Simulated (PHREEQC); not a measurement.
Consider water at 25 °C with 0.0081 mol ZnSO4, 5.9e-05 mol H3AsO4 and 0.2 mol NaH2PO4 per kg of water. Closed to the air; pH follows from the charge balance.

The numbers come from PHREEQC with the ion-association model, wateq4f.dat.

**Question.** Give the saturation index SI = log(IAP/K) of Goslarite (ZnSO4:7H2O), Zn3(PO4)2:4w (Zn3(PO4)2:4H2O), Zn(OH)2-e (Zn(OH)2), before anything precipitates. Which could form?

**Answer.** Goslarite -3.50; Zn3(PO4)2:4w +0.86; Zn(OH)2-e -5.38. Supersaturated: Zn3(PO4)2:4w. (pH 4.38.)

H3PO4, which wateq4f.dat lacks, is added to it with the constant of phreeqc.dat. The database has no phosphate complexes of Zn. The database has no arsenate complexes of Zn.
